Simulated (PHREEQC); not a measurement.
Part of a PHREEQC output (Pitzer model, pitzer.dat) (species under 1e-09 mol/kgw left out):

```
Initial solution 1.

-----------------------------Solution composition------------------------------

	Elements           Molality       Moles

	B                 1.200e-02   1.200e-02
	C(4)              1.107e-03   1.107e-03  Equilibrium with CO2(g)
	K                 1.500e-03   1.500e-03
	Si                8.300e-06   8.300e-06

----------------------------Description of solution----------------------------

                                       pH  =   7.365      Charge balance
                                       pe  =   4.000
    Specific Conductance (µS/cm,  90°C)  = 420
                        Density (g/cm³)  =   0.98740
                               Volume (L)  =   1.01365
                        Activity of water  =   1.000
                 Ionic strength (mol/kgw)  =   1.503e-03
                       Mass of water (kg)  =   1.000e+00
                 Total alkalinity (eq/kg)  =   1.500e-03
                       Total CO2 (mol/kg)  =   1.107e-03
                       Temperature (°C)  =  90.00
                           Pressure (atm)  = 500.00
                  Electrical balance (eq)  =   2.942e-14
 Percent error, 100*(Cat-|An|)/(Cat+|An|)  =   0.00
                               Iterations  =  16
                         Gamma iterations  =   3
                      Osmotic coefficient  =   0.99645
                         Density of water  =   0.98703
                                  Total H  = 1.110499e+02
                                  Total O  = 5.554595e+01

----------------------------Distribution of species----------------------------

                                                    MacInnes  MacInnes
                                MacInnes       Log       Log       Log    mole V
   Species          Molality    Activity  Molality  Activity     Gamma  cm³/mol

   OH-             1.463e-05   1.392e-05    -4.835    -4.856    -0.022     -6.97
   H+              4.522e-08   4.315e-08    -7.345    -7.365    -0.020      0.00
   H2O             5.551e+01   9.997e-01     1.744    -0.000     0.000     18.25
B             1.200e-02
   B(OH)3          1.155e-02   1.155e-02    -1.937    -1.937    -0.000     40.19
   B(OH)4-         4.321e-04   4.107e-04    -3.364    -3.386    -0.022     (0)
   B3O3(OH)4-      4.580e-06   4.329e-06    -5.339    -5.364    -0.025     (0)
   B4O5(OH)4-2     5.103e-09   4.146e-09    -8.292    -8.382    -0.090     (0)
C(4)          1.107e-03
   HCO3-           1.042e-03   9.911e-04    -2.982    -3.004    -0.022     26.29
   CO2             6.136e-05   6.137e-05    -4.212    -4.212     0.000     37.03
   CO3-2           3.236e-06   2.644e-06    -5.490    -5.578    -0.088     -2.10
K             1.500e-03
   K+              1.500e-03   1.428e-03    -2.824    -2.845    -0.021     10.96
Si            8.300e-06
   H4SiO4          8.106e-06   8.107e-06    -5.091    -5.091     0.000     49.25
   H3SiO4-         1.938e-07   1.841e-07    -6.713    -6.735    -0.022     28.15

------------------------------Saturation indices-------------------------------

  Phase               SI** log IAP   log K(363 K, 500 atm)

  Boric_acid,s     -1.62     -1.94   -0.32  B(OH)3
  Chalcedony       -2.24     -5.09   -2.86  SiO2
  CO2(g)           -2.00     -4.21   -2.21  CO2	 Pressure   0.0 atm, phi 1.000
  H2O(g)           -0.03     -0.00    0.03  H2O
  K2B4O7:4H2O     -11.42      1.29   12.71  K2B4O7:4H2O
  Kalicinite       -5.78    -15.79  -10.00  KHCO3
  KB5O8:4H2O       -8.70     -5.17    3.53  KB5O8:4H2O
  Quartz           -1.97     -5.09   -3.12  SiO2
  SiO2(a)          -2.96     -5.09   -2.13  SiO2

**For a gas, SI = log10(fugacity). Fugacity = pressure * phi / 1 atm.
  For ideal gases, phi = 1.
```

Q: What share of the Si does its main species hold, and what mean charge does dissolved Si carry?

A: H4SiO4 holds 98 % of the Si; over all its species the charge per Si is -0.02.

This is a speciation only: nothing precipitates in the calculation. Species that the database lacks are ignored. Under pressure, the constants of complexes without a molar volume in the database are unreliable. Constants without temperature data keep their 25 °C values here. Rows of some solids may be left out of the saturation table. The pe isn't typed and stays at its default of 4, so the indices of metals, sulfur and redox gases mean little. The printed conductance leaves out ions that have no diffusion coefficient in the database. Solids whose constants lack an enthalpy keep their 25 °C log K in the table. Solids without a molar volume get a wrong pressure term in the table.
